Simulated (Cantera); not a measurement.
An adiabatic, constant-pressure homogeneous reactor starts with C2H4 : O2 : N2 = 1 : 3 : 11.3 (molar parts), equivalence ratio 1.0, at 1625 K and 100000 Pa.

Model: GRI-Mech 3.0 (53 species, 325 reactions), integrated in Cantera. GRI-Mech 3.0 was tuned for natural gas; its chemistry of ethylene as a main component is partial and can be far from experiment.

Question: Predict: time of steepest temperature rise; temperature at 2.00 s; equilibrium temperature; x(O2) at 2.00 s; x(NO2) at 2.00 s; x(HCN) at 2.00 s.

Answer: 
* **time of steepest temperature rise**: 22.0 µs
* **temperature at 2.00 s**: 2851 K
* **equilibrium temperature**: 2851 K
* **x(O2) at 2.00 s**: 0.0262 (gas-phase equilibrium 0.0262)
* **x(NO2) at 2.00 s**: 2.98e-6 (gas-phase equilibrium 2.98e-6)
* **x(HCN) at 2.00 s**: 2.28e-9 (gas-phase equilibrium 2.28e-9)
